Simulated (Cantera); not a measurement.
Dilute partial oxidation

An isothermal, constant-pressure homogeneous reactor starts with 0.239 % C2H6, 0.0419 % O2, 99.7 % N2, equivalence ratio 20, at 1500 K and 0.510 bar.

Cantera simulation using GRI-Mech 3.0 (53 species, 325 reactions); the numbers are that mechanism's predictions, not measurements. GRI-Mech 3.0 stops at C3 and has no aromatics, soot or wall deposition, so with more carbon than oxygen in the feed, carbon stays in small species such as C2H2 where larger ones or solid carbon would form.

```
t (s)       x C2H6      x O2    x C2H2     x CO2    x CH2O     x CH2    x H2O2
--------  --------  --------  --------  --------  --------  --------  --------
1.00e-5    0.00238  0.000419  1.73e-12  3.09e-12  6.84e-10  2.06e-10    <1e-12
5.01e-5    0.00234  0.000419   1.15e-9   1.91e-9   2.10e-8   2.50e-8    <1e-12
0.000251   0.00192  0.000413   4.97e-6   4.51e-7   1.51e-6   7.28e-7  7.38e-12
0.00126   0.000356  0.000343  0.000408   5.37e-6   4.05e-6   8.34e-7  3.98e-11
0.00632    6.04e-6  0.000198   0.00156   1.39e-5   6.65e-7   2.33e-7  2.31e-11
0.0317     1.48e-6   7.03e-5   0.00199   1.91e-5   1.00e-7   5.07e-8  6.72e-12
0.159      2.30e-7   1.20e-5   0.00201   2.00e-5   1.10e-8   4.79e-9    <1e-12
0.798      6.75e-8   4.20e-7   0.00201   1.95e-5   1.34e-9  8.71e-10    <1e-12
4.00       4.16e-8    <1e-12   0.00204   1.73e-5  8.33e-10  6.50e-10    <1e-12
```
x: mole fraction; the columns are a selection and need not sum to one.

Equilibrium at this temperature and pressure: C2H6 1.01e-12, O2 <1e-12, C2H2 5.99e-5, CO2 6.48e-12, CH2O <1e-12, CH2 2.48e-12, H2O2 <1e-12 (gas phase only).
